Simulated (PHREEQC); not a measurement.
Part of a PHREEQC output (ion-association model, phreeqc.dat) (species under 1e-09 mol/kgw left out):

```
Initial solution 1.

-----------------------------Solution composition------------------------------

	Elements           Molality       Moles

	Cl                1.500e-01   1.500e-01
	N(-3)             4.800e-03   4.800e-03
	Na                1.500e-01   1.500e-01
	P                 4.400e-02   4.400e-02

----------------------------Description of solution----------------------------

                                       pH  =   1.883      Charge balance
                                       pe  =   4.000
    Specific Conductance (µS/cm,   5°C)  = 12084
                        Density (g/cm³)  =   1.00900
                               Volume (L)  =   1.00413
                        Activity of water  =   0.994
                 Ionic strength (mol/kgw)  =   1.710e-01
                       Mass of water (kg)  =   1.000e+00
                 Total alkalinity (eq/kg)  =  -3.920e-02
                       Temperature (°C)  =   5.00
                  Electrical balance (eq)  =  -1.734e-11
 Percent error, 100*(Cat-|An|)/(Cat+|An|)  =  -0.00
                               Iterations  =  10
                                  Total H  = 1.111588e+02
                                  Total O  = 5.568222e+01

----------------------------Distribution of species----------------------------

                                               Log       Log       Log    mole V
   Species          Molality    Activity  Molality  Activity     Gamma  cm³/mol

   H+              1.621e-02   1.311e-02    -1.790    -1.883    -0.092      0.00
   H2O             5.551e+01   9.938e-01     1.744    -0.003     0.000     18.02
Cl            1.500e-01
   Cl-             1.500e-01   1.101e-01    -0.824    -0.958    -0.134     17.28
N(-3)         4.800e-03
   NH4+            4.800e-03   3.375e-03    -2.319    -2.472    -0.153     17.21
Na            1.500e-01
   Na+             1.500e-01   1.143e-01    -0.824    -0.942    -0.118     -2.37
   NaHPO4-         1.968e-08   1.499e-08    -7.706    -7.824    -0.118     42.88
P             4.400e-02
   H3PO4           2.299e-02   2.391e-02    -1.639    -1.621     0.017     45.90
   H2PO4-          2.101e-02   1.600e-02    -1.678    -1.796    -0.118     34.05
   HPO4-2          2.071e-07   6.722e-08    -6.684    -7.173    -0.489      8.21
   NaHPO4-         1.968e-08   1.499e-08    -7.706    -7.824    -0.118     42.88

------------------------------Saturation indices-------------------------------

  Phase               SI** log IAP   log K(278 K,   1 atm)

  H2(g)           -11.79    -14.82   -3.03  H2
  H2O(g)           -2.06     -0.00    2.06  H2O
  Halite           -3.45     -1.90    1.55  NaCl
  NH3(g)          -12.74    -10.49    2.25  NH3
  O2(g)           -66.94    -69.66   -2.71  O2

**For a gas, SI = log10(fugacity). Fugacity = pressure * phi / 1 atm.
  For ideal gases, phi = 1.
```

Task: What share of the P does its main species hold, and what mean charge does dissolved P carry?

Result: H3PO4 holds 52 % of the P; over all its species the charge per P is -0.48.

No solid was allowed to form. At this temperature some constants are extrapolated from 25 °C, and those without enthalpy data are left unchanged. Rows of some solids may be left out of the saturation table. The pe isn't typed and stays at its default of 4, so the indices of metals, sulfur and redox gases mean little. Solids whose constants lack an enthalpy keep their 25 °C log K in the table.
